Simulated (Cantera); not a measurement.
Cantera with NASA thermochemical tables; ideal gases at 1 bar, condensed phases pure. Values are per mole of reaction as written; species without (g) are pure solids or liquids, kept so even where they would boil at 1 bar.

### Question
Between 2250 and 2350 K, where is each reaction favourable under standard conditions?
- 2 NH3(g) + 3 BaF2 → 2 NF3(g) + 3 Ba + 6 H(g)

### Answer
- 2 NH3(g) + 3 BaF2 → 2 NF3(g) + 3 Ba + 6 H(g): ΔG° is 3106 kJ at 2250 K and 3036 kJ at 2350 K; it stays positive (K < 1). ΔH° is 4668 kJ and ΔS° 694 J/K at 2350 K.
